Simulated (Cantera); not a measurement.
# Thermodynamics of silicon carbide growth, feed CH3SiCl3 + HCl + H2

Feed: 1 mol CH3SiCl3, 4.6 mol HCl, 320 mol H2.

Cantera equilibrium calculation (NASA polynomials, part measured and part estimated; ideal gas, pure solids and liquids). Candidate condensed phases: C, C6H6, C7H8, C8H18, Si, SiC; 109 gas species. The feed counts by its element totals alone. The tables' values for SiCl3 are old estimates. Kinetics and transport are ignored.

Question: Map the stable condensed phases over T = 1075, 1175, 1275, 1375, 1475, 1575, 1675, 1775, 1875, 1975, 2075, 2175, 2275, 2375 K and P in Pa = 100, 240, 560, 1300, 3200, 7500, 18000, 42000, 100000.

Answer: 
```
T in K \ P in Pa
            100    240    560   1300   3200   7500  18000  42000 100000
   2375       A      A      A      A      A      A      A      B      B
   2275       A      A      A      A      A      A      B      B      B
   2175       A      A      A      A      B      B      B      B      B
   2075       C      C      B      B      B      B      B      B      B
   1975       D      B      B      B      B      B      B      B      B
   1875       B      B      B      B      B      B      B      B      B
   1775       B      B      B      B      B      B      B      B      B
   1675       B      B      B      B      B      B      B      B      B
   1575       B      B      B      B      B      B      B      B      B
   1475       B      B      B      B      B      B      B      B      B
   1375       B      B      B      B      B      B      B      B      B
   1275       B      B      B      B      B      B      B      B      B
   1175       B      B      B      B      B      B      B      B      B
   1075       B      B      B      B      B      B      B      B      B
```
A: gas only; B: SiC; C: C; D: C + SiC.
